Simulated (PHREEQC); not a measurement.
Predominance of As at 25 °C: total As 1e-06 mol/kgw, in an inert sodium salt; pH is set by adding NaOH or an inert acid, and the ionic strength runs from 0.0010 to 0.14 mol/kgw over the map. No CO2 enters from the air. The second axis is pe, inside the stability field of water, with full redox equilibrium. Solids allowed: Arsenolite, As_native. Others were left out.  Each point names the form that holds most of the As.

Model: ion-association model, wateq4f.dat, run in PHREEQC.

### Question
Which form predominates at each of these points? (1) pH 2, pe 6 (Eh 0.35 V); (2) pH 10, pe 7 (Eh 0.41 V); (3) pH 13, pe -8 (Eh -0.47 V); (4) pH 1, pe 11 (Eh 0.65 V); (5) pH 4, pe 1 (Eh 0.06 V).

### Answer
(1) H3AsO3 (aq); (2) HAsO4-2; (3) AsO4-3; (4) H3AsO4 (aq); (5) H3AsO3 (aq).

Phases and species missing from the database can't appear, and slow reactions may keep a real system off this map.
